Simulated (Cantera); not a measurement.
A Cantera script and what it prints.

```python
import numpy as np
import cantera as ct

gas_names = """
    CL TiOCL2
""".split()
cond_names = """
    TiO(a) TiO(b) TiO(L) Ti2O3(a) Ti2O3(b) Ti2O3(L) TiCL3(s) TiCL2(s)
""".split()


# ... load() reads the species with a 1 bar reference pressure and builds the phases ...
species = {s.name: s for s in load("nasa_gas.yaml", gas_names) + load("nasa_condensed.yaml", cond_names)}
# Each term lists the table entries of one substance; the one whose range holds T is used.
reactions = {
    '3 TiO + 3 Cl(g) = Ti2O3 + TiCl3':
        [(-3, ['TiO(a)', 'TiO(b)', 'TiO(L)']), (-3, ['CL']), (1, ['Ti2O3(a)', 'Ti2O3(b)', 'Ti2O3(L)']), (1, ['TiCL3(s)'])],
    'TiOCl2(g) + 2 TiCl2 = 2 TiCl3 + TiO':
        [(-1, ['TiOCL2']), (-2, ['TiCL2(s)']), (2, ['TiCL3(s)']), (1, ['TiO(a)', 'TiO(b)', 'TiO(L)'])],
}


def pick(names, T):
    return next(species[n] for n in names if species[n].thermo.min_temp <= T <= species[n].thermo.max_temp)


results = []
for label, terms in reactions.items():
    print(label)
    print("     T/K   dH/kJ  dS/(J/K)   dG/kJ   log10 K")
    for T in [698, 723, 748, 773, 798, 823, 848, 873, 898, 923]:
        used = [(nu, pick(names, T)) for nu, names in terms]
        dH = sum(nu * s.thermo.h(T) for nu, s in used) / 1e6
        dS = sum(nu * s.thermo.s(T) for nu, s in used) / 1e3
        dG = dH - T * dS / 1e3
        logK = -dG * 1e6 / (ct.gas_constant * T * np.log(10))
        results.append((label, T, dH, dS, dG, logK, [s.name for _, s in used]))
        print(f"{T:8g} {dH:8.1f} {dS:8.1f} {dG:8.1f} {logK:8.2f}")
```

Result:

```
3 TiO + 3 Cl(g) = Ti2O3 + TiCl3
     T/K   dH/kJ  dS/(J/K)   dG/kJ   log10 K
     698   -970.9   -367.1   -714.6    53.48
     723   -970.5   -366.5   -705.5    50.97
     748   -970.1   -366.0   -696.3    48.62
     773   -969.7   -365.5   -687.2    46.43
     798   -969.3   -365.0   -678.0    44.38
     823   -969.0   -364.6   -668.9    42.45
     848   -968.7   -364.2   -659.8    40.64
     873   -968.3   -363.8   -650.7    38.93
     898   -968.0   -363.5   -641.6    37.32
     923   -967.7   -363.2   -632.5    35.80
TiOCl2(g) + 2 TiCl2 = 2 TiCl3 + TiO
     T/K   dH/kJ  dS/(J/K)   dG/kJ   log10 K
     698   -401.8   -164.5   -287.0    21.48
     723   -401.4   -163.8   -282.9    20.44
     748   -400.9   -163.2   -278.8    19.47
     773   -400.4   -162.6   -274.7    18.56
     798   -399.9   -162.0   -270.7    17.72
     823   -399.5   -161.4   -266.6    16.92
     848   -399.0   -160.8   -262.6    16.18
     873   -398.5   -160.3   -258.6    15.47
     898   -398.1   -159.8   -254.6    14.81
     923   -397.6   -159.2   -250.6    14.18
```

Standard-state values (1 bar) from the NASA 1993 polynomials, evaluated with Cantera. TiO: taken at fixed stoichiometry. Condensed species are held in their standard states even where they would react or evaporate.
